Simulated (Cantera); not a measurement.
Charge: 1 mol SiC, 0.43 mol CO₂, 380 mol N₂, equilibrated at 13.3 mbar.

These are equilibrium values from Cantera (NASA tables, ideal gas, pure condensed phases), not measurements of a reactor. Candidate condensed phases: C, Si, SiC, SiO₂, Si₂N₂O, Si₃N₄; 34 gas species. The tables' values for SiN are old estimates; treat these amounts as uncertain. Equilibrium is a limit: real reactors are often held back by kinetics, nucleation or transport.

x: gas mole fraction; n: condensed amount in mol.

| T (K) | x N₂ | x CO | x Si | x SiO | x SiC₂ | x Si₂C | n SiC(s) | n C(graphite) |
|---|---|---|---|---|---|---|---|---|
| 1673 | 0.998 | 0.00170 | 3.94e-6 | 0.000562 | 2.91e-10 | 2.01e-8 | 0.784 | 0 |
| 1723 | 0.998 | 0.00170 | ___ | 0.000559 | ___ | ___ | 0.783 | 0 |
| 1773 | 0.998 | 0.00171 | 2.69e-5 | 0.000550 | 5.33e-9 | 2.47e-7 | 0.779 | 0 |
| 1823 | 0.998 | 0.00173 | ___ | 0.000530 | ___ | ___ | 0.771 | 0 |
| 1873 | 0.998 | 0.00177 | 0.000140 | 0.000489 | 7.56e-8 | 2.16e-6 | 0.755 | 0 |
| 1923 | 0.997 | 0.00184 | 0.000279 | 0.000413 | 2.74e-7 | 5.45e-6 | 0.725 | 0 |
| 1973 | 0.997 | 0.00196 | 0.000491 | 0.000300 | 1.02e-6 | 1.20e-5 | 0.679 | 0 |
| 2023 | 0.997 | 0.00208 | 0.000737 | 0.000171 | 4.05e-6 | 2.22e-5 | 0.623 | 0 |
| 2073 | 0.997 | 0.00218 | 0.000937 | 7.43e-5 | 1.73e-5 | 3.46e-5 | 0.568 | 0 |
| 2123 | 0.996 | 0.00223 | 0.00110 | 2.83e-5 | 7.45e-5 | 4.89e-5 | 0.493 | 0 |
| 2173 | 0.995 | 0.00222 | 0.00209 | 2.99e-5 | 0.000181 | 0.000112 | 0.0116 | 0.367 |

Some entries are withheld; supply them.


- 1823, x Si: 6.37e-5
- 1823, x SiC₂: 2.05e-8
- 1823, x Si₂C: 7.63e-7
- 1723, x Si: 1.06e-5
- 1723, x SiC₂: 1.30e-9
- 1723, x Si₂C: 7.34e-8
